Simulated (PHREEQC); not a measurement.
**Brine: speciation**

Make-up at 20 °C: 3.7 mol/kgw MgCl2, 0.2 mol/kgw BaCl2 and 0.44 mol/kgw NaCl. Closed to the air; pH follows from the charge balance.

Computed with PHREEQC (Pitzer model, pitzer.dat).

**Question.** Give the saturation index SI = log(IAP/K) of MgCl2_4H2O (MgCl2:4H2O), Halite (NaCl), Bischofite (MgCl2:6H2O), before anything precipitates. Which could form?

**Answer.** MgCl2_4H2O -3.43; Halite -0.27; Bischofite -1.48. All of them are undersaturated.
